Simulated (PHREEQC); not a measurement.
Part of a PHREEQC output (ion-association model, phreeqc.dat) (species under 1e-09 mol/kgw left out):

```
Initial solution 1.

-----------------------------Solution composition------------------------------

	Elements           Molality       Moles

	Al                1.500e-05   1.500e-05
	C(4)              2.100e-04   2.100e-04
	Li                4.200e-04   4.200e-04
	Na                1.500e-05   1.500e-05

----------------------------Description of solution----------------------------

                                       pH  =   8.786      Charge balance
                                       pe  =   4.000
    Specific Conductance (µS/cm,  85°C)  = 175
                        Density (g/cm³)  =   0.96862
                               Volume (L)  =   1.03241
                        Activity of water  =   1.000
                 Ionic strength (mol/kgw)  =   4.448e-04
                       Mass of water (kg)  =   1.000e+00
                 Total alkalinity (eq/kg)  =   4.800e-04
                       Total CO2 (mol/kg)  =   2.100e-04
                       Temperature (°C)  =  85.00
                  Electrical balance (eq)  =  -5.141e-16
 Percent error, 100*(Cat-|An|)/(Cat+|An|)  =  -0.00
                               Iterations  =   7
                                  Total H  = 1.110129e+02
                                  Total O  = 5.550711e+01

----------------------------Distribution of species----------------------------

                                               Log       Log       Log    mole V
   Species          Molality    Activity  Molality  Activity     Gamma  cm³/mol

   OH-             2.009e-04   1.955e-04    -3.697    -3.709    -0.012     -4.94
   H+              1.682e-09   1.638e-09    -8.774    -8.786    -0.011      0.00
   H2O             5.551e+01   1.000e+00     1.744    -0.000     0.000     18.60
Al            1.500e-05
   Al(OH)4-        1.500e-05   1.460e-05    -4.824    -4.836    -0.012     (0)
   Al(OH)3         2.535e-09   2.536e-09    -8.596    -8.596     0.000     (0)
C(4)          2.100e-04
   HCO3-           1.994e-04   1.941e-04    -3.700    -3.712    -0.012     25.34
   CO3-2           9.811e-06   8.805e-06    -5.008    -5.055    -0.047    -10.29
   CO2             7.235e-07   7.235e-07    -6.141    -6.141     0.000     37.74
   NaCO3-          3.048e-08   2.966e-08    -7.516    -7.528    -0.012     -1.41
   NaHCO3          1.198e-09   1.198e-09    -8.921    -8.921     0.000      1.80
Li            4.200e-04
   Li+             4.200e-04   4.088e-04    -3.377    -3.388    -0.012     -2.75
Na            1.500e-05
   Na+             1.497e-05   1.457e-05    -4.825    -4.837    -0.012      0.12
   NaCO3-          3.048e-08   2.966e-08    -7.516    -7.528    -0.012     -1.41
   NaHCO3          1.198e-09   1.198e-09    -8.921    -8.921     0.000      1.80

------------------------------Saturation indices-------------------------------

  Phase               SI** log IAP   log K(358 K,   1 atm)

  Al(OH)3(a)       -3.59      3.95    7.55  Al(OH)3
  CO2(g)           -4.22     -6.14   -1.92  CO2
  Gibbsite         -1.36      3.95    5.31  Al(OH)3
  H2(g)           -25.81    -28.94   -3.12  H2
  H2O(g)           -0.25     -0.00    0.25  H2O
  O2(g)           -15.28    -18.39   -3.11  O2

**For a gas, SI = log10(fugacity). Fugacity = pressure * phi / 1 atm.
  For ideal gases, phi = 1.
```

What share of the C does its main species hold, and what mean charge does dissolved C carry?

HCO3- holds 95 % of the C; over all its species the charge per C is -1.04.

This is a speciation only: nothing precipitates in the calculation. Constants without temperature data keep their 25 °C values here. Rows of some solids may be left out of the saturation table. The pe isn't typed and stays at its default of 4, so the indices of metals, sulfur and redox gases mean little. Solids whose constants lack an enthalpy keep their 25 °C log K in the table.
